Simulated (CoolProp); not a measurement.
A single-stage vapour-compression cycle with isopentane: evaporating at 267.15 K (dew point), condensing at 323.15 K (bubble point), superheat 10 K, subcooling 8 K, compressor efficiency 0.9, no pressure losses. Each further row changes one setting.

Model: reference Helmholtz-energy equation of state, Lemmon 2006, in CoolProp. It is a short technical equation, of lower accuracy than the large ones.

| case | cooling COP | pressure ratio | discharge temperature (K) | refrigerating effect (kJ/kg) | volumetric capacity (kJ/m³) |
|---|---|---|---|---|---|
| as stated | 3.64 | 7.77 | 326.9 | 276 | 232 |
| evaporating temperature 272.15 K | 4.17 | 6.21 | 326.7 | 283 | 293 |
| condensing temperature 318.15 K | 4.11 | 6.69 | 323.1 | 287 | 242 |
| subcooling 13 K | 3.79 | 7.77 | 326.9 | 287 | 242 |
| superheat 20 K | 3.71 | 7.77 | 336.9 | 291 | 236 |
| compressor efficiency 0.8 | 3.24 | 7.77 | 332.0 | 276 | 232 |
